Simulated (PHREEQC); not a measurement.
Dissolve 70 mmol/kgw LiI and 9.9 mmol/kgw Al2(SO4)3 at 25 °C. Closed to the air; pH follows from the charge balance.

Equilibrium calculation in PHREEQC: ion-association model, wateq4f.dat.

No solid was allowed to form.

Question: Estimate the pH, ionic strength.

Answer: pH 3.95; ionic strength 0.123 mol/kgw.

Question: In which forms is Li present?

Answer: Li+ 98 %, LiSO4- 1.8 % of the Li.

The solution is supersaturated, for example in Basaluminite, Gibbsite (slow to form), so a real one may precipitate; this is no full list.
